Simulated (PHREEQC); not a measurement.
# Acid rinse or clean (model solution)

Consider water at 20 °C with 0.0014 mol HCl, 0.087 mol AlCl3 and 5.5e-05 mol MnSO4 per kg of water. Closed to the air; pH follows from the charge balance.

Computed with PHREEQC (ion-association model, phreeqc.dat).

### Question
Give the saturation index SI = log(IAP/K) of Gibbsite (Al(OH)3), Al(OH)3(a) (Al(OH)3), before anything precipitates. Which could form?

### Answer
Gibbsite -1.78; Al(OH)3(a) -4.51. All of them are undersaturated. (pH 2.91.)
